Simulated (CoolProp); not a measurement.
The fluid at 457.27 K and 5.31 MPa flows at 5.4 m/s in a round tube of 12.7 mm bore and 45 µm roughness, fully developed (64/Re and Nu = 3.66 if laminar; Colebrook and Gnielinski if turbulent). The same conditions are run with several fluids, on thermodynamics alone (safety and materials aside).

Model: reference Helmholtz-energy equation of state of each fluid (n-dodecane: Lemmon 2004; methanol: de Reuck 1993; ethylbenzene: Zhou 2012; n-nonane: Lemmon 2006; R11: Jacobsen 1992), in CoolProp.

```
fluid         Reynolds number  Darcy friction factor  pressure drop (Pa/m)  heat-transfer coefficient (W/(m² K))  mass flow (kg/h)
------------  ---------------  ---------------------  --------------------  ------------------------------------  ----------------
n-dodecane             159000                 0.0282                 20500                                 10900              1560
methanol               397000                 0.0277                 19000                                 29300              1470
ethylbenzene           280000                 0.0279                 23100                                 14000              1780
n-nonane               227000                 0.0280                 18900                                 12500              1450
R11                    652000                 0.0276                 30800                                 13400              2390
```

Transport values come from each fluid's own correlations; those of ethylbenzene, R11 are estimates that may be off by 10 % or more.
